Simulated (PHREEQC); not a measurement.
PHREEQC input (ion-association model, phreeqc.dat):

```
SOLUTION 1
  temp 20
  units mol/kgw
  pH 7 charge
  Cl 0.0234
  N(-3) 0.0084
  P 0.14
  K 0.28
  Na 0.015
END
```

Output (species under 1e-12 mol/kgw left out):

```
Initial solution 1.

-----------------------------Solution composition------------------------------

	Elements           Molality       Moles

	Cl                2.340e-02   2.340e-02
	K                 2.800e-01   2.800e-01
	N(-3)             8.400e-03   8.400e-03
	Na                1.500e-02   1.500e-02
	P                 1.400e-01   1.400e-01

----------------------------Description of solution----------------------------

                                       pH  =   8.752      Charge balance
                                       pe  =   4.000
    Specific Conductance (µS/cm,  20°C)  = 20830
                        Density (g/cm³)  =   1.01897
                               Volume (L)  =   1.00662
                        Activity of water  =   0.992
                 Ionic strength (mol/kgw)  =   4.122e-01
                       Mass of water (kg)  =   1.000e+00
                 Total alkalinity (eq/kg)  =   1.400e-01
                       Temperature (°C)  =  20.00
                  Electrical balance (eq)  =   5.849e-10
 Percent error, 100*(Cat-|An|)/(Cat+|An|)  =   0.00
                               Iterations  =  10
                                  Total H  = 1.111860e+02
                                  Total O  = 5.606622e+01

----------------------------Distribution of species----------------------------

                                               Log       Log       Log    mole V
   Species          Molality    Activity  Molality  Activity     Gamma  cm³/mol

   OH-             5.910e-06   3.842e-06    -5.228    -5.415    -0.187     -3.33
   H+              2.289e-09   1.768e-09    -8.640    -8.752    -0.112      0.00
   H2O             5.551e+01   9.923e-01     1.744    -0.003     0.000     18.05
Cl            2.340e-02
   Cl-             2.340e-02   1.556e-02    -1.631    -1.808    -0.177     18.45
K             2.800e-01
   K+              2.660e-01   1.754e-01    -0.575    -0.756    -0.181      9.33
   KHPO4-          1.398e-02   9.855e-03    -1.854    -2.006    -0.152     39.47
N(-3)         8.400e-03
   NH4+            7.464e-03   4.573e-03    -2.127    -2.340    -0.213     18.19
   NH3             9.357e-04   1.029e-03    -3.029    -2.988     0.041     24.19
Na            1.500e-02
   Na+             1.418e-02   1.025e-02    -1.848    -1.989    -0.141     -0.96
   NaHPO4-         8.173e-04   5.760e-04    -3.088    -3.240    -0.152     60.96
P             1.400e-01
   HPO4-2          1.237e-01   2.881e-02    -0.907    -1.540    -0.633      9.05
   KHPO4-          1.398e-02   9.855e-03    -1.854    -2.006    -0.152     39.47
   H2PO4-          1.198e-03   8.442e-04    -2.922    -3.074    -0.152     34.30
   NaHPO4-         8.173e-04   5.760e-04    -3.088    -3.240    -0.152     60.96
   PO4-3           2.563e-04   6.636e-06    -3.591    -5.178    -1.587    -18.24
   H3PO4           1.881e-10   2.068e-10    -9.726    -9.684     0.041     47.12

------------------------------Saturation indices-------------------------------

  Phase               SI** log IAP   log K(293 K,   1 atm)

  H2(g)           -25.54    -28.63   -3.09  H2
  H2O(g)           -1.64     -0.00    1.63  H2O
  Halite           -5.36     -3.80    1.57  NaCl
  NH3(g)           -4.89     -2.99    1.90  NH3
  O2(g)           -33.91    -36.76   -2.85  O2
  Sylvite          -3.44     -2.56    0.87  KCl

**For a gas, SI = log10(fugacity). Fugacity = pressure * phi / 1 atm.
  For ideal gases, phi = 1.
```

Precipitation was switched off in this run. Rows of some solids may be left out of the saturation table. The pe isn't typed and stays at its default of 4, so the indices of metals, sulfur and redox gases mean little. The printed conductance leaves out ions that have no diffusion coefficient in the database.
